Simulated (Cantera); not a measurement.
A closed system holds: 1 mol CHF3, 3.5 mol H2, held at 3298.15 K and 81.0 Pa.

Equilibrium computed with Cantera from the NASA thermochemical tables; the gas is ideal and each condensed phase is pure. Candidate condensed phases: C, C6H6, C7H8, C8H18; 95 gas species. The numbers say what is thermodynamically allowed, not how fast it happens.

Base state: H 0.648, F 0.194, HF 0.0762, C 0.0669, C2 0.00487, C3 0.00367, CF 0.00319, H2 0.00257 (mole fractions); condensed: gas only.

Task: What changes in the equilibrium state with this change: CHF3 replaced by CH3F?

Result: 
```tsv
species	before	after
H	0.648	0.834
C	0.0669	0.0659
F	0.194	0.0573
HF	0.0762	0.0289
CF	0.00319	0.000927
H2	0.00257	0.00426
CH	2.78e-5	3.52e-5
C2H	0.000147	0.000184
```

Task: What changes in the equilibrium state with this change: H2 from 3.5 to 0.79 mol?

Result: 
```csv
species,before,after
F,0.194,0.419
H,0.648,0.355
C,0.0669,0.101
C3,0.00367,0.0128
CF,0.00319,0.0104
C2,0.00487,0.0112
HF,0.0762,0.0899
CF2,3.93e-6,2.76e-5
C4,2.20e-6,1.16e-5
H2,0.00257,0.000771
```

Task: What changes in the equilibrium state with this change: temperature from 3298.15 K to 2248 K?

Result: 
```tsv
species	before	after
HF	0.0762	0.504
H2	0.00257	0.343
H	0.648	0.151
C	0.0669	4.35e-6
F	0.194	0.000224
C2	0.00487	6.79e-7
CF	0.00319	3.06e-6
C(graphite), mol	0	0.986
```
